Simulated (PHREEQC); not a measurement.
Part of a PHREEQC output (ion-association model, wateq4f.dat) (species under 1e-09 mol/kgw left out):

```
Initial solution 1.

-----------------------------Solution composition------------------------------

	Elements           Molality       Moles

	N(5)              5.000e-03   5.000e-03
	Na                3.100e-05   3.100e-05
	Ni                2.500e-03   2.500e-03
	S(6)              1.100e-02   1.100e-02

----------------------------Description of solution----------------------------

                                       pH  =   1.812      Charge balance
                                       pe  =   4.000
                        Activity of water  =   0.999
                 Ionic strength (mol/kgw)  =   2.945e-02
                       Mass of water (kg)  =   1.000e+00
                 Total alkalinity (eq/kg)  =  -2.197e-02
                       Temperature (°C)  =  12.00
                  Electrical balance (eq)  =   1.271e-13
 Percent error, 100*(Cat-|An|)/(Cat+|An|)  =   0.00
                               Iterations  =   9
                                  Total H  = 1.110344e+02
                                  Total O  = 5.556522e+01

----------------------------Distribution of species----------------------------

                                               Log       Log       Log    mole V
   Species          Molality    Activity  Molality  Activity     Gamma  cm³/mol

   H+              1.759e-02   1.543e-02    -1.755    -1.812    -0.057      0.00
   H2O             5.551e+01   9.994e-01     1.744    -0.000     0.000     18.03
N(5)          5.000e-03
   NO3-            5.000e-03   4.223e-03    -2.301    -2.374    -0.073     (0)
Na            3.100e-05
   Na+             3.054e-05   2.613e-05    -4.515    -4.583    -0.068     (0)
   NaSO4-          4.553e-07   3.913e-07    -6.342    -6.408    -0.066     (0)
Ni            2.500e-03
   Ni+2            1.926e-03   1.023e-03    -2.715    -2.990    -0.275     (0)
   NiSO4           5.738e-04   5.777e-04    -3.241    -3.238     0.003     (0)
   Ni(SO4)2-2      2.139e-07   1.136e-07    -6.670    -6.945    -0.275     (0)
S(6)          1.100e-02
   SO4-2           6.049e-03   3.256e-03    -2.218    -2.487    -0.269     (0)
   HSO4-           4.376e-03   3.738e-03    -2.359    -2.427    -0.068     (0)
   NiSO4           5.738e-04   5.777e-04    -3.241    -3.238     0.003     (0)
   NaSO4-          4.553e-07   3.913e-07    -6.342    -6.408    -0.066     (0)
   Ni(SO4)2-2      2.139e-07   1.136e-07    -6.670    -6.945    -0.275     (0)

------------------------------Saturation indices-------------------------------

  Phase               SI** log IAP   log K(285 K,   1 atm)

  Bunsenite       -12.62      0.63   13.25  NiO
  H2(g)           -11.62    -14.71   -3.09  H2
  H2O(g)           -1.86     -0.00    1.86  H2O
  Mirabilite       -9.91    -11.66   -1.75  Na2SO4:10H2O
  Morenosite       -3.02     -5.48   -2.46  NiSO4:7H2O
  Ni(OH)2          -9.15      0.63    9.78  Ni(OH)2
  Ni4(OH)6SO4     -35.58     -3.58   32.00  Ni4(OH)6SO4
  O2(g)           -64.55    -67.34   -2.78  O2
  Retgersite       -3.40     -5.48   -2.08  NiSO4:6H2O
  Thenardite      -11.49    -11.65   -0.16  Na2SO4

**For a gas, SI = log10(fugacity). Fugacity = pressure * phi / 1 atm.
  For ideal gases, phi = 1.
```

Q: What share of the Na does its main species hold, and what mean charge does dissolved Na carry?

A: Na+ holds 99 % of the Na; over all its species the charge per Na is 0.97.

No solid was allowed to form. At this temperature some constants are extrapolated from 25 °C, and those without enthalpy data are left unchanged. Rows of some solids may be left out of the saturation table. The pe isn't typed and stays at its default of 4, so the indices of metals, sulfur and redox gases mean little. Solids whose constants lack an enthalpy keep their 25 °C log K in the table.
